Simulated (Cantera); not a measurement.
**Stirred combustor or abatement burner**

A perfectly stirred reactor is fed with 2.93 % C₂H₄, 20.4 % O₂, 76.7 % N₂, equivalence ratio 0.43, at 6.50 bar; it is adiabatic with a 325 K inlet, and is followed from long to short residence time, starting on the burning branch (τ in s: 0.028, 0.01, 0.0037, 0.0013, 0.00048, 0.00017, 6.3e-05, 2.3e-05, 8.2e-06).

Detailed kinetics in Cantera: GRI-Mech 3.0 (53 species, 325 reactions). GRI-Mech 3.0 was tuned for natural gas; its chemistry of ethylene as a main component is partial and can be far from experiment.

| τ (s) | T (K) | x C₂H₄ | x O₂ | x C₂H | x C₂H₆ | x CH₃ | x HO₂ | x N₂O |
|---|---|---|---|---|---|---|---|---|
| 0.028 | 1462 | 3.21e-5 | 0.117 | 1.22e-10 | 1.15e-9 | 6.74e-7 | 8.70e-6 | 2.97e-6 |
| 0.010 | 1452 | 6.66e-5 | 0.118 | 1.90e-10 | 6.93e-9 | 1.81e-6 | 1.90e-5 | 3.31e-6 |
| 0.0037 | 1422 | 0.000162 | 0.119 | 2.12e-10 | 6.04e-8 | 5.08e-6 | 4.64e-5 | 2.61e-6 |
| 0.0013 | 325 | 0.0293 | 0.204 | <1e-12 | <1e-12 | <1e-12 | <1e-12 | <1e-12 |
| 0.00048 | 325 | 0.0293 | 0.204 | <1e-12 | <1e-12 | <1e-12 | <1e-12 | <1e-12 |
| 0.00017 | 325 | 0.0293 | 0.204 | <1e-12 | <1e-12 | <1e-12 | <1e-12 | <1e-12 |
| 6.3e-5 | 325 | 0.0293 | 0.204 | <1e-12 | <1e-12 | <1e-12 | <1e-12 | <1e-12 |
| 2.3e-5 | 325 | 0.0293 | 0.204 | <1e-12 | <1e-12 | <1e-12 | <1e-12 | <1e-12 |
| 8.2e-6 | 325 | 0.0293 | 0.204 | <1e-12 | <1e-12 | <1e-12 | <1e-12 | <1e-12 |
x: mole fraction; the columns are a selection and need not sum to one.
